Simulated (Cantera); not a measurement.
Charge: 1 mol SrF₂, 0.33 mol N₂, equilibrated at 848 K and 1.33 mbar.

These are equilibrium values from Cantera (NASA tables, ideal gas, pure condensed phases), not measurements of a reactor. Candidate condensed phases: Sr, SrF₂; 10 gas species. The numbers say what is thermodynamically allowed, not how fast it happens.

Base state: N₂ 1.00 (mole fractions); condensed: SrF₂(s).

Question: What changes in the equilibrium state with this change: SrF₂ replaced by CaF₂?

Answer: 
| species | before | after |
|---|---|---|
| N₂ | 1.00 | 1.00 |
| SrF₂(s), mol | 1.00 | 0 |
| CaF₂(s), mol | 0 | 1.00 |
Further candidate phases: Ca, CaF₂.
